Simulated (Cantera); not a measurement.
A Cantera script and what it prints.

```python
import numpy as np
import cantera as ct

gas_names = """
    N2 H2 NH3
""".split()
cond_names = """
    B(b) B(L) BN(s) Ti(a) Ti(b) Ti(L) TiN(s) TiN(L) V(cr) V(L) VN(s) AL(cr) AL(L) ALN(s) Zr(a) Zr(b)
    Zr(L) ZrN(s) ZrN(L) Cr(cr) Cr(L) CrN(s)
""".split()


# ... load() reads the species with a 1 bar reference pressure and builds the phases ...
species = {s.name: s for s in load("nasa_gas.yaml", gas_names) + load("nasa_condensed.yaml", cond_names)}
# Each term lists the table entries of one substance; the one whose range holds T is used.
reactions = {
    '2 B + N2(g) = 2 BN':
        [(-2, ['B(b)', 'B(L)']), (-1, ['N2']), (2, ['BN(s)'])],
    '2 Ti + N2(g) = 2 TiN':
        [(-2, ['Ti(a)', 'Ti(b)', 'Ti(L)']), (-1, ['N2']), (2, ['TiN(s)', 'TiN(L)'])],
    '2 V + N2(g) = 2 VN':
        [(-2, ['V(cr)', 'V(L)']), (-1, ['N2']), (2, ['VN(s)'])],
    '2 Al + N2(g) = 2 AlN':
        [(-2, ['AL(cr)', 'AL(L)']), (-1, ['N2']), (2, ['ALN(s)'])],
    '2 Zr + N2(g) = 2 ZrN':
        [(-2, ['Zr(a)', 'Zr(b)', 'Zr(L)']), (-1, ['N2']), (2, ['ZrN(s)', 'ZrN(L)'])],
    '2 Cr + N2(g) = 2 CrN':
        [(-2, ['Cr(cr)', 'Cr(L)']), (-1, ['N2']), (2, ['CrN(s)'])],
    '3 H2(g) + N2(g) = 2 NH3(g)':
        [(-3, ['H2']), (-1, ['N2']), (2, ['NH3'])],
}


def pick(names, T):
    return next(species[n] for n in names if species[n].thermo.min_temp <= T <= species[n].thermo.max_temp)


results = []
for label, terms in reactions.items():
    print(label)
    print("     T/K   dH/kJ  dS/(J/K)   dG/kJ   log10 K")
    for T in [300, 1125, 1200, 1275, 1350, 1425, 1500, 1575]:
        used = [(nu, pick(names, T)) for nu, names in terms]
        dH = sum(nu * s.thermo.h(T) for nu, s in used) / 1e6
        dS = sum(nu * s.thermo.s(T) for nu, s in used) / 1e3
        dG = dH - T * dS / 1e3
        logK = -dG * 1e6 / (ct.gas_constant * T * np.log(10))
        results.append((label, T, dH, dS, dG, logK, [s.name for _, s in used]))
        print(f"{T:8g} {dH:8.1f} {dS:8.1f} {dG:8.1f} {logK:8.2f}")
```

Result:

```
2 B + N2(g) = 2 BN
     T/K   dH/kJ  dS/(J/K)   dG/kJ   log10 K
     300   -501.8   -173.8   -449.7    78.30
    1125   -501.9   -176.6   -303.2    14.08
    1200   -501.4   -176.2   -289.9    12.62
    1275   -500.9   -175.8   -276.7    11.34
    1350   -500.3   -175.4   -263.6    10.20
    1425   -499.8   -175.0   -250.4     9.18
    1500   -499.3   -174.7   -237.3     8.26
    1575   -498.8   -174.3   -224.2     7.44
2 Ti + N2(g) = 2 TiN
     T/K   dH/kJ  dS/(J/K)   dG/kJ   log10 K
     300   -675.3   -192.6   -617.5   107.52
    1125   -669.9   -184.2   -462.6    21.48
    1200   -677.2   -190.6   -448.5    19.52
    1275   -676.0   -189.6   -434.3    17.79
    1350   -674.8   -188.7   -420.1    16.25
    1425   -673.8   -188.0   -406.0    14.88
    1500   -672.9   -187.3   -391.9    13.65
    1575   -672.0   -186.8   -377.9    12.53
2 V + N2(g) = 2 VN
     T/K   dH/kJ  dS/(J/K)   dG/kJ   log10 K
     300   -434.3   -174.9   -381.8    66.48
    1125   -425.3   -162.8   -242.2    11.24
    1200   -424.2   -161.8   -230.0    10.01
    1275   -423.1   -160.9   -217.9     8.93
    1350   -422.0   -160.1   -205.9     7.97
    1425   -420.9   -159.3   -193.9     7.11
    1500   -419.9   -158.6   -182.0     6.34
    1575   -418.9   -157.9   -170.1     5.64
2 Al + N2(g) = 2 AlN
     T/K   dH/kJ  dS/(J/K)   dG/kJ   log10 K
     300   -636.0   -208.0   -573.6    99.87
    1125   -658.9   -235.3   -394.2    18.30
    1200   -658.7   -235.1   -376.6    16.39
    1275   -658.6   -235.0   -358.9    14.70
    1350   -658.4   -234.9   -341.3    13.21
    1425   -658.2   -234.7   -323.7    11.87
    1500   -658.0   -234.6   -306.1    10.66
    1575   -657.8   -234.4   -288.5     9.57
2 Zr + N2(g) = 2 ZrN
     T/K   dH/kJ  dS/(J/K)   dG/kJ   log10 K
     300   -730.5   -191.5   -673.0   117.18
    1125   -721.6   -178.2   -521.2    24.20
    1200   -728.4   -184.2   -507.4    22.09
    1275   -727.1   -183.1   -493.6    20.22
    1350   -725.7   -182.0   -479.9    18.57
    1425   -724.3   -181.0   -466.3    17.09
    1500   -722.9   -180.1   -452.8    15.77
    1575   -721.5   -179.2   -439.3    14.57
2 Cr + N2(g) = 2 CrN
     T/K   dH/kJ  dS/(J/K)   dG/kJ   log10 K
     300   -234.5   -164.3   -185.3    32.26
    1125   -223.0   -143.6    -61.4     2.85
    1200   -222.5   -143.3    -50.6     2.20
    1275   -222.3   -143.1    -39.9     1.63
    1350   -222.2   -143.0    -29.1     1.13
    1425   -222.2   -143.0    -18.4     0.68
    1500   -222.5   -143.2     -7.7     0.27
    1575   -222.9   -143.5      3.1    -0.10
3 H2(g) + N2(g) = 2 NH3(g)
     T/K   dH/kJ  dS/(J/K)   dG/kJ   log10 K
     300    -92.0   -198.4    -32.4     5.65
    1125   -111.4   -235.2    153.2    -7.11
    1200   -111.9   -235.6    170.9    -7.44
    1275   -112.3   -235.9    188.5    -7.72
    1350   -112.5   -236.1    206.3    -7.98
    1425   -112.7   -236.3    224.0    -8.21
    1500   -112.8   -236.3    241.7    -8.42
    1575   -112.7   -236.3    259.4    -8.60
```

Cantera with NASA thermochemical tables; ideal gases at 1 bar, condensed phases pure. TiN, VN, ZrN: taken at fixed stoichiometry. Condensed species are held in their standard states even where they would react or evaporate.
